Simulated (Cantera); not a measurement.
A freely propagating, adiabatic, planar premixed flame of 8.93 % C2H4, 19.1 % O2, 72.0 % N2, equivalence ratio 1.4, unburnt at 475 K and 5.13 atm; mixture-averaged transport, grid criteria slope 0.08 and curve 0.16, no radiation.

Model: GRI-Mech 3.0 (53 species, 325 reactions), integrated in Cantera. GRI-Mech 3.0 was tuned for natural gas; its chemistry of ethylene as a main component is partial and can be far from experiment. Burning velocities carry a grid error of a few per cent, more on coarse grids.

x: mole fraction of selected species; z is measured from the peak of heat release.

| z (mm) | T (K) | u (m/s) | x C2H4 | x O2 | x O | x NO | x OH | x CO2 |
|---|---|---|---|---|---|---|---|---|
| -0.158 | 475 | 1.24 | 0.0892 | 0.191 | <1e-8 | <1e-8 | <1e-8 | 3.28e-8 |
| -0.106 | 476 | 1.25 | 0.0891 | 0.191 | <1e-8 | <1e-8 | <1e-8 | 7.04e-7 |
| -0.0791 | 478 | 1.26 | 0.0888 | 0.190 | <1e-8 | <1e-8 | <1e-8 | 4.99e-6 |
| -0.0528 | 502 | 1.33 | 0.0878 | 0.187 | <1e-8 | 2.69e-8 | 1.65e-7 | 6.44e-5 |
| -0.0264 | … | 2.11 | 0.0764 | 0.163 | 1.92e-6 | 8.75e-7 | 3.14e-5 | 0.00165 |
| -0.0132 | … | 3.30 | 0.0529 | 0.123 | 5.14e-5 | 4.10e-6 | 0.000301 | 0.00601 |
| 0 | … | 4.62 | 0.0229 | 0.0759 | 0.000296 | 1.07e-5 | 0.000923 | 0.0136 |
| 0.0132 | … | 5.55 | 0.00536 | 0.0412 | 0.000524 | 2.30e-5 | 0.00187 | 0.0225 |
| 0.0264 | 2108 | 6.06 | 0.000682 | 0.0208 | 0.000718 | 4.17e-5 | 0.00304 | 0.0313 |
| 0.0528 | 2226 | 6.38 | 4.09e-6 | 0.00545 | 0.000882 | 8.09e-5 | 0.00439 | 0.0453 |
| 0.106 | 2273 | 6.48 | <1e-8 | 0.00118 | 0.000657 | 0.000116 | 0.00422 | 0.0564 |
| 0.211 | 2309 | 6.56 | <1e-8 | 0.000524 | 0.000365 | 0.000132 | 0.00328 | 0.0593 |
| 0.422 | 2339 | 6.64 | <1e-8 | 0.000234 | 0.000162 | 0.000139 | 0.00226 | 0.0595 |

Problem. Complete the blanks.

Solution. 
- -0.0264, T (K): 779
- -0.0132, T (K): 1197
- 0, T (K): 1637
- 0.0132, T (K): 1938
